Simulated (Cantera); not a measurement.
A perfectly stirred reactor is fed with C2H6 : O2 : N2 = 1 : 2.19 : 8.22 (molar parts), equivalence ratio 1.6, at 5.00 bar; it is adiabatic with a 600 K inlet, and is followed from long to short residence time, starting on the burning branch (τ in s: 0.045, 0.016, 0.006, 0.0022, 0.00081, 0.0003, 0.00011, 4e-05, 1.5e-05, 5.4e-06).

Cantera simulation using GRI-Mech 3.0 (53 species, 325 reactions); the numbers are that mechanism's predictions, not measurements.

Q: What does this change do: inlet temperature 600 to 548 K?

A: 
| quantity | before | after |
|---|---|---|
| blow-out, bracketed by the residence times tried | burning at 0.110 ms, out at 40.0 µs | burning at 0.110 ms, out at 40.0 µs |
| x(C2H6) at τ = 45.0 ms | 8.51e-7 | 1.20e-6 |
| x(O2) at τ = 45.0 ms | 8.20e-5 | 0.000107 |
| x(OH) at τ = 45.0 ms | 0.000115 | 8.64e-5 |
| x(HO2) at τ = 45.0 ms | 2.71e-8 | 3.49e-8 |
| x(CO2) at τ = 45.0 ms | 0.0386 | 0.0394 |
| x(C2H6) at τ = 0.300 ms | 0.000113 | 0.000154 |
| x(O2) at τ = 0.300 ms | 0.00491 | 0.00599 |
| x(OH) at τ = 0.300 ms | 0.000352 | 0.000289 |
| x(HO2) at τ = 0.300 ms | 3.53e-6 | 4.66e-6 |
| x(CO2) at τ = 0.300 ms | 0.0389 | 0.0391 |

Q: What does this change do: C2H6 1 to 1.3 parts?

A: 
```csv
quantity,before,after
"blow-out, bracketed by the residence times tried","burning at 0.110 ms, out at 40.0 µs","burning at 0.300 ms, out at 0.110 ms"
x(C2H6) at τ = 45.0 ms,8.51e-7,1.64e-5
x(O2) at τ = 45.0 ms,8.20e-5,0.000425
x(OH) at τ = 45.0 ms,0.000115,1.06e-5
x(HO2) at τ = 45.0 ms,2.71e-8,1.43e-7
x(CO2) at τ = 45.0 ms,0.0386,0.0316
x(C2H6) at τ = 0.300 ms,0.000113,0.00178
x(O2) at τ = 0.300 ms,0.00491,0.0189
x(OH) at τ = 0.300 ms,0.000352,3.95e-5
x(HO2) at τ = 0.300 ms,3.53e-6,2.48e-5
x(CO2) at τ = 0.300 ms,0.0389,0.0217
```

Q: What does this change do: pressure from 5.00 bar to 1.00 bar?

A: 
```csv
quantity,before,after
"blow-out, bracketed by the residence times tried","burning at 0.110 ms, out at 40.0 µs","burning at 0.300 ms, out at 0.110 ms"
x(C2H6) at τ = 45.0 ms,8.51e-7,1.50e-6
x(O2) at τ = 45.0 ms,8.20e-5,0.000108
x(OH) at τ = 45.0 ms,0.000115,0.000472
x(HO2) at τ = 45.0 ms,2.71e-8,2.53e-8
x(CO2) at τ = 45.0 ms,0.0386,0.0383
x(C2H6) at τ = 0.300 ms,0.000113,0.000212
x(O2) at τ = 0.300 ms,0.00491,0.00762
x(OH) at τ = 0.300 ms,0.000352,0.000952
x(HO2) at τ = 0.300 ms,3.53e-6,4.10e-6
x(CO2) at τ = 0.300 ms,0.0389,0.0336
```
